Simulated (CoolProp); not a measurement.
A single-stage vapour-compression cycle with 1-butene: evaporating at 325.15 K (dew point), condensing at 359.15 K (bubble point), superheat 0 K, subcooling 0 K, compressor efficiency 0.6, no pressure losses. Each further row changes one setting.

Model: reference Helmholtz-energy equation of state, Lemmon 2005, in CoolProp. It is a short technical equation, of lower accuracy than the large ones.

```json
[
 {"case": "as stated", "cooling COP": "4.58", "pressure ratio": "2.16", "discharge temperature (K)": "366.0", "refrigerating effect (kJ/kg)": "239", "volumetric capacity (kJ/m³)": "3630"},
 {"case": "evaporating temperature 330.15 K", "cooling COP": "?", "pressure ratio": "?", "discharge temperature (K)": "364.8", "refrigerating effect (kJ/kg)": "245", "volumetric capacity (kJ/m³)": "?"},
 {"case": "condensing temperature 354.15 K", "cooling COP": "5.58", "pressure ratio": "?", "discharge temperature (K)": "?", "refrigerating effect (kJ/kg)": "253", "volumetric capacity (kJ/m³)": "3840"},
 {"case": "subcooling 5 K", "cooling COP": "?", "pressure ratio": "2.16", "discharge temperature (K)": "366.0", "refrigerating effect (kJ/kg)": "253", "volumetric capacity (kJ/m³)": "3840"},
 {"case": "superheat 10 K", "cooling COP": "4.67", "pressure ratio": "2.16", "discharge temperature (K)": "375.9", "refrigerating effect (kJ/kg)": "258", "volumetric capacity (kJ/m³)": "?"},
 {"case": "compressor efficiency 0.5", "cooling COP": "3.82", "pressure ratio": "2.16", "discharge temperature (K)": "?", "refrigerating effect (kJ/kg)": "239", "volumetric capacity (kJ/m³)": "3630"}
]
```

**Question.** Some entries are withheld; supply them.

**Answer.** 
- evaporating temperature 330.15 K, cooling COP: 5.59
- evaporating temperature 330.15 K, pressure ratio: 1.91
- evaporating temperature 330.15 K, volumetric capacity (kJ/m³): 4210
- condensing temperature 354.15 K, pressure ratio: 1.95
- condensing temperature 354.15 K, discharge temperature (K): 360.3
- subcooling 5 K, cooling COP: 4.84
- superheat 10 K, volumetric capacity (kJ/m³): 3730
- compressor efficiency 0.5, discharge temperature (K): 370.7
